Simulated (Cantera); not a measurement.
Cantera with NASA thermochemical tables; ideal gases at 1 bar, condensed phases pure. Values are per mole of reaction as written; species without (g) are pure solids or liquids, kept so even where they would boil at 1 bar.

3 Sr + 8 HCl(g) + 2 N(g) → 2 NH4Cl + 3 SrCl2, with ΔH° = -3322.5 kJ and ΔS° = -1432.1 J/K at 300 K.

**Question.** How far is the shortcut ΔG° ≈ ΔH°(300 K) − T·ΔS°(300 K) from the full temperature-dependent value at 548, 598, 648, 698, 748 K?

**Answer.** 
| T (K) | shortcut (kJ) | full (kJ) | difference (kJ) | difference in log10 K |
|---|---|---|---|---|
| 548 | -2537.7 | -2544.9 | 7.2 | -0.68 |
| 598 | -2466.1 | -2476.4 | 10.3 | -0.90 |
| 648 | -2394.5 | -2408.3 | 13.9 | -1.12 |
| 698 | -2322.9 | -2340.7 | 17.8 | -1.33 |
| 748 | -2251.3 | -2273.4 | 22.1 | -1.54 |
The shortcut ignores the heat-capacity change of the reaction.
